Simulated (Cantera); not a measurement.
SiH4 + C2H2 + H2 (silicon carbide growth)

Feed: 1 mol SiH4, a varied amount of C2H2, 900 mol H2, equilibrated at 133 Pa.

Cantera equilibrium calculation (NASA polynomials, part measured and part estimated; ideal gas, pure solids and liquids). Candidate condensed phases: C, C6H6, C7H8, C8H18, Si, SiC; 87 gas species. Mutual solubility and eutectic melting of coexisting phases are not modelled. Rates play no part.

Stable condensed phases:

```
T in °C \ n(C2H2) in mol
         0.09 0.13 0.18 0.22 0.27 0.31 0.36  0.4 0.44 0.49 0.53 0.58 0.62
   1527     A    A    A    A    A    A    A    A    A    A    A    A    A
   1452     B    A    A    A    A    A    A    A    A    A    A    C    C
   1377     B    B    B    B    B    B    B    A    A    A    A    C    C
   1302     B    B    B    B    B    B    B    B    B    A    C    C    C
   1227     B    B    B    B    B    B    B    B    B    B    C    C    C
   1152     B    B    B    B    B    B    B    B    B    B    C    C    C
   1077     B    B    B    B    B    B    B    B    B    B    C    C    C
   1002     B    B    B    B    B    B    B    B    B    B    C    C    C
    927     B    B    B    B    B    B    B    B    B    B    C    C    C
    852     B    B    B    B    B    B    B    B    B    B    C    C    C
```

A: SiC; B: Si + SiC; C: C + SiC.
